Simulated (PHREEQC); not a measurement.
# Spent oxide etchant (model solution)

Consider water at 25 °C with 0.0015 mol/kgw NH4HF2, 0.055 mol/kgw (NH4)2SiF6, 3.2e-05 mol/kgw H3PO4, 0.00089 mol/kgw H2SO4 and 0.057 mol/kgw NH4F. Closed to the air; pH follows from the charge balance.

Computed with PHREEQC (ion-association model, phreeqc.dat).

**Question.** Give the saturation index SI = log(IAP/K) of Quartz (SiO2), Chalcedony (SiO2), SiO2(a) (SiO2), before anything precipitates. Which could form?

**Answer.** Quartz -2.29; Chalcedony -2.72; SiO2(a) -3.56. All of them are undersaturated. (pH 4.32.)

SiF6-2 is the database's only silicon fluoride.
